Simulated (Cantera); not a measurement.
Standard-state values (1 bar) from the NASA 1993 polynomials, evaluated with Cantera. Values are per mole of reaction as written; species without (g) are pure solids or liquids, kept so even where they would boil at 1 bar. NbO: taken at fixed stoichiometry.

Nb + O(g) → NbO

```tsv
T (K)	ΔH° (kJ)	ΔS° (J/K)	ΔG° (kJ)	log10 K	condensed phases
300	-668.8	-151.5	-623.4	108.54	Nb(s), NbO(s)
2123	?	?	?	?	Nb(s), NbO(s)
2173	-663.0	-148.9	-339.3	8.16	Nb(s), NbO(s)
2223	-577.3	-110.2	-332.4	7.81	Nb(s), NbO(l)
2273	-577.0	-110.0	-326.9	7.51	Nb(s), NbO(l)
2323	-576.7	-109.9	-321.4	7.23	Nb(s), NbO(l)
2373	-576.4	-109.8	-315.9	6.95	Nb(s), NbO(l)
2423	?	?	?	?	Nb(s), NbO(l)
2473	?	?	?	?	Nb(s), NbO(l)
2523	?	?	?	?	Nb(s), NbO(l)
```

Q: Complete the blanks.

A: 
- 2123, ΔH° (kJ): -663.3
- 2123, ΔS° (J/K): -149.1
- 2123, ΔG° (kJ): -346.8
- 2123, log10 K: 8.53
- 2423, ΔH° (kJ): -576.2
- 2423, ΔS° (J/K): -109.7
- 2423, ΔG° (kJ): -310.4
- 2423, log10 K: 6.69
- 2473, ΔH° (kJ): -576.0
- 2473, ΔS° (J/K): -109.6
- 2473, ΔG° (kJ): -304.9
- 2473, log10 K: 6.44
- 2523, ΔH° (kJ): -575.8
- 2523, ΔS° (J/K): -109.5
- 2523, ΔG° (kJ): -299.4
- 2523, log10 K: 6.20
